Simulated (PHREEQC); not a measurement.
Make-up at 20 °C: 0.1 mol/kgw Al2(SO4)3, 0.0016 mol/kgw H2SO4 and 0.0064 mol/kgw NaCl. Closed to the air; pH follows from the charge balance.

Model: ion-association model, wateq4f.dat, run in PHREEQC.

Question: Give the saturation index SI = log(IAP/K) of Mirabilite (Na2SO4:10H2O), Gibbsite (Al(OH)3), Basaluminite (Al4(OH)10SO4), Al(OH)3(a) (Al(OH)3), Boehmite (AlOOH), before anything precipitates. Which could form?

Answer: Mirabilite -5.22; Gibbsite -2.14; Basaluminite -5.48; Al(OH)3(a) -4.88; Boehmite -2.68. All of them are undersaturated. (pH 2.99.)
